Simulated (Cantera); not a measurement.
Thermodynamics of titanium nitride, carbide and oxide coatings, feed Ti(NMe2)4 + H2 + NH3

A closed system holds: 1 mol Ti(NMe2)4, 10 mol H2, 0.2 mol NH3, held at 270 Pa.

These are equilibrium values from Cantera (NASA tables, ideal gas, pure condensed phases), not measurements of a reactor. Candidate condensed phases: C, C6H6, C7H8, C8H18, Ti, TiC, TiN; 93 gas species. The feed counts by its element totals alone. Mutual solubility and eutectic melting of coexisting phases are not modelled. TiN, TiC: taken at fixed stoichiometry. Condensed phases not in the tables: solid solutions among these carbides, nitrides and lower oxides. Kinetics and transport are ignored.

At 1225 K the condensed part is C(graphite) + TiN(s). At 1300 K the condensed part is C(graphite) + TiC(s) + TiN(s). From 1375 K to 2200 K the condensed part is C(graphite) + TiC(s).

| T (K) | x H2 | x H | x N2 | x HCN | x C2H2 (acetylene) | x HNC | n C(graphite) | n TiN(s) | n TiC(s) |
|---|---|---|---|---|---|---|---|---|---|
| 1225 | 0.933 | 5.79e-6 | 0.0669 | 2.44e-5 | 1.51e-7 | 1.38e-7 | 8.00 | 1.00 | 0 |
| 1300 | 0.924 | 2.05e-5 | 0.0760 | 5.49e-5 | 5.32e-7 | 4.38e-7 | 7.53 | 0.529 | 0.471 |
| 1375 | 0.914 | 6.30e-5 | 0.0860 | 0.000113 | 1.62e-6 | 1.23e-6 | 7.00 | 0 | 1.00 |
| 1450 | 0.914 | 0.000174 | 0.0860 | 0.000206 | 4.45e-6 | 2.94e-6 | 6.99 | 0 | 1.00 |
| 1525 | 0.913 | 0.000435 | 0.0859 | 0.000352 | 1.10e-5 | 6.44e-6 | 6.99 | 0 | 1.00 |
| 1600 | 0.913 | 0.001000 | 0.0857 | 0.000573 | 2.51e-5 | 1.31e-5 | 6.98 | 0 | 1.00 |
| 1675 | 0.911 | 0.00213 | 0.0855 | 0.000890 | 5.29e-5 | 2.50e-5 | 6.97 | 0 | 1.00 |
| 1750 | 0.909 | 0.00427 | 0.0852 | 0.00133 | 0.000104 | 4.50e-5 | 6.96 | 0 | 1.00 |
| 1825 | 0.905 | 0.00806 | 0.0847 | 0.00192 | 0.000194 | 7.69e-5 | 6.94 | 0 | 1.00 |
| 1900 | 0.898 | 0.0145 | 0.0840 | 0.00268 | 0.000343 | 0.000126 | 6.91 | 0 | 1.000 |
| 1975 | 0.888 | 0.0248 | 0.0831 | 0.00362 | 0.000576 | 0.000197 | 6.88 | 0 | 1.000 |
| 2050 | 0.871 | 0.0408 | 0.0818 | 0.00477 | 0.000925 | 0.000296 | 6.83 | 0 | 1.000 |
| 2125 | 0.848 | 0.0643 | 0.0800 | 0.00610 | 0.00142 | 0.000429 | 6.76 | 0 | 1.000 |
| 2200 | 0.814 | 0.0978 | 0.0777 | 0.00758 | 0.00209 | 0.000599 | 6.68 | 0 | 1.000 |
x: gas mole fraction; n: condensed amount in mol.
